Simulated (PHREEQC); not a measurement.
Part of a PHREEQC output (ion-association model, phreeqc.dat) (species under 1e-09 mol/kgw left out):

```
Initial solution 1.

-----------------------------Solution composition------------------------------

	Elements           Molality       Moles

	Li                4.200e-03   4.200e-03
	S(6)              1.121e-01   1.121e-01

----------------------------Description of solution----------------------------

                                       pH  =   0.993      Charge balance
                                       pe  =   4.000
    Specific Conductance (µS/cm,  35°C)  = 51117
                        Density (g/cm³)  =   1.00083
                               Volume (L)  =   1.01018
                        Activity of water  =   0.996
                 Ionic strength (mol/kgw)  =   1.480e-01
                       Mass of water (kg)  =   1.000e+00
                 Total alkalinity (eq/kg)  =  -2.200e-01
                       Temperature (°C)  =  35.00
                  Electrical balance (eq)  =   7.230e-15
 Percent error, 100*(Cat-|An|)/(Cat+|An|)  =   0.00
                               Iterations  =   9
                                  Total H  = 1.112324e+02
                                  Total O  = 5.595462e+01

----------------------------Distribution of species----------------------------

                                               Log       Log       Log    mole V
   Species          Molality    Activity  Molality  Activity     Gamma  cm³/mol

   H+              1.259e-01   1.016e-01    -0.900    -0.993    -0.093      0.00
   H2O             5.551e+01   9.959e-01     1.744    -0.002     0.000     18.12
Li            4.200e-03
   Li+             4.095e-03   3.154e-03    -2.388    -2.501    -0.113     -1.31
   LiSO4-          1.047e-04   7.907e-05    -3.980    -4.102    -0.122     (0)
S(6)          1.121e-01
   HSO4-           9.406e-02   7.116e-02    -1.027    -1.148    -0.121     41.17
   SO4-2           1.793e-02   5.742e-03    -1.746    -2.241    -0.495     16.94
   LiSO4-          1.047e-04   7.907e-05    -3.980    -4.102    -0.122     (0)

------------------------------Saturation indices-------------------------------

  Phase               SI** log IAP   log K(308 K,   1 atm)

  H2(g)           -10.06    -13.18   -3.12  H2
  H2O(g)           -1.26     -0.00    1.26  H2O
  O2(g)           -59.95    -62.91   -2.96  O2

**For a gas, SI = log10(fugacity). Fugacity = pressure * phi / 1 atm.
  For ideal gases, phi = 1.
```

**Question.** What share of the S does its main species hold, and what mean charge does dissolved S carry?

**Answer.** HSO4- holds 84 % of the S; over all its species the charge per S is -1.16.

This is a speciation only: nothing precipitates in the calculation. Species that the database lacks are ignored. Rows of some solids may be left out of the saturation table. The pe isn't typed and stays at its default of 4, so the indices of metals, sulfur and redox gases mean little. Solids whose constants lack an enthalpy keep their 25 °C log K in the table.
